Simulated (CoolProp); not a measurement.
The fluid at 269.34 K and 1 MPa flows at 0.5 m/s in a round tube of 12.7 mm bore and 1.5 µm roughness, fully developed (64/Re and Nu = 3.66 if laminar; Colebrook and Gnielinski if turbulent). The same conditions are run with several fluids, on thermodynamics alone (safety and materials aside).

Model: reference Helmholtz-energy equation of state of each fluid (R404A: Lemmon 2003; R125: Lemmon 2005; n-butane: Bücker 2006; R1234ze(E): Thol 2016), in CoolProp. Blends and air are pseudo-pure fits.

```
fluid       Reynolds number  Darcy friction factor  pressure drop (Pa/m)  heat-transfer coefficient (W/(m² K))  mass flow (kg/h)
----------  ---------------  ---------------------  --------------------  ------------------------------------  ----------------
R404A                   ___                 0.0224                   257                                   ___               ___
R125                  39200                 0.0224                   296                                   ___               306
n-butane                ___                 0.0268                   160                                  1020               ___
R1234ze(E)            29200                 0.0239                   296                                   ___               ___
```

Some entries are withheld; supply them.


- R404A, Reynolds number: 39500
- R404A, heat-transfer coefficient (W/(m² K)): 1200
- R404A, mass flow (kg/h): 266
- R125, heat-transfer coefficient (W/(m² K)): 1160
- n-butane, Reynolds number: 18100
- n-butane, mass flow (kg/h): 138
- R1234ze(E), heat-transfer coefficient (W/(m² K)): 1120
- R1234ze(E), mass flow (kg/h): 286

Transport values come from each fluid's own correlations; those of R1234ze(E) are estimates that may be off by 10 % or more.
